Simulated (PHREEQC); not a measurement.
Part of a PHREEQC output (ion-association model, wateq4f.dat) (species under 1e-09 mol/kgw left out):

```
Initial solution 1.

-----------------------------Solution composition------------------------------

	Elements           Molality       Moles

	C(4)              6.100e-02   6.100e-02
	K                 6.100e-02   6.100e-02
	N(-3)             5.600e-05   5.600e-05

----------------------------Description of solution----------------------------

                                       pH  =   8.217      Charge balance
                                       pe  =   4.000
                        Activity of water  =   0.998
                 Ionic strength (mol/kgw)  =   6.181e-02
                       Mass of water (kg)  =   1.000e+00
                 Total alkalinity (eq/kg)  =   6.106e-02
                       Total CO2 (mol/kg)  =   6.100e-02
                       Temperature (°C)  =  20.00
                  Electrical balance (eq)  =   1.281e-15
 Percent error, 100*(Cat-|An|)/(Cat+|An|)  =   0.00
                               Iterations  =   6
                                  Total H  = 1.110722e+02
                                  Total O  = 5.568851e+01

----------------------------Distribution of species----------------------------

                                               Log       Log       Log    mole V
   Species          Molality    Activity  Molality  Activity     Gamma  cm³/mol

   OH-             1.398e-06   1.116e-06    -5.854    -5.952    -0.098     (0)
   H+              7.173e-09   6.069e-09    -8.144    -8.217    -0.073      0.00
   H2O             5.551e+01   9.979e-01     1.744    -0.001     0.000     18.05
C(4)          6.100e-02
   HCO3-           5.954e-02   4.870e-02    -1.225    -1.313    -0.087     (0)
   CO3-2           7.552e-04   3.379e-04    -3.122    -3.471    -0.349     (0)
   CO2             7.034e-04   7.135e-04    -3.153    -3.147     0.006     (0)
K             6.100e-02
   K+              6.100e-02   4.880e-02    -1.215    -1.312    -0.097     (0)
N(-3)         5.600e-05
   NH4+            5.318e-05   4.309e-05    -4.274    -4.366    -0.091     (0)
   NH3             2.824e-06   2.824e-06    -5.549    -5.549     0.000     (0)

------------------------------Saturation indices-------------------------------

  Phase               SI** log IAP   log K(293 K,   1 atm)

  CO2(g)           -1.74     -3.15   -1.41  CO2
  H2(g)           -24.43    -27.56   -3.13  H2
  H2O(g)           -1.64     -0.00    1.64  H2O
  NH3(g)           -7.42     -5.55    1.87  NH3
  O2(g)           -36.05    -38.90   -2.85  O2

**For a gas, SI = log10(fugacity). Fugacity = pressure * phi / 1 atm.
  For ideal gases, phi = 1.
```

Task: What share of the N does its main species hold, and what mean charge does dissolved N carry?

Result: NH4+ holds 95 % of the N; over all its species the charge per N is 0.95.

This is a speciation only: nothing precipitates in the calculation. Species that the database lacks are ignored. Rows of some solids may be left out of the saturation table. The pe isn't typed and stays at its default of 4, so the indices of metals, sulfur and redox gases mean little.
